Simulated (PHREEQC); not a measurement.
Predominance of As at 25 °C: total As 0.0004 mol/kgw, F 0.056, P 0.00053, in an inert sodium salt; pH is set by adding NaOH or an inert acid, and the ionic strength runs from 0.18 to 0.33 mol/kgw over the map. No CO2 enters from the air. The second axis is pe, inside the stability field of water, with full redox equilibrium. Only these solids could form: Arsenolite, As_native.  Each point names the form that holds most of the As.

Model: ion-association model, wateq4f.dat, run in PHREEQC.

At pe = 15, how does the predominant form change with pH (grid from 1 to 5, step 1)?

H3AsO4 (aq) at pH 1 to 2; H2AsO4- at pH 3 to 5.

At pe = -3, how does the predominant form change with pH (grid from 4 to 13, step 1)?

As_native (solid) at pH 4 to 5; H3AsO3 (aq) at pH 6 to 8; HAsO4-2 at pH 9 to 11; AsO4-3 at pH 12 to 13.

Phases and species missing from the database can't appear, and slow reactions may keep a real system off this map. H3PO4, which wateq4f.dat lacks, is added to it with the constant of phreeqc.dat.
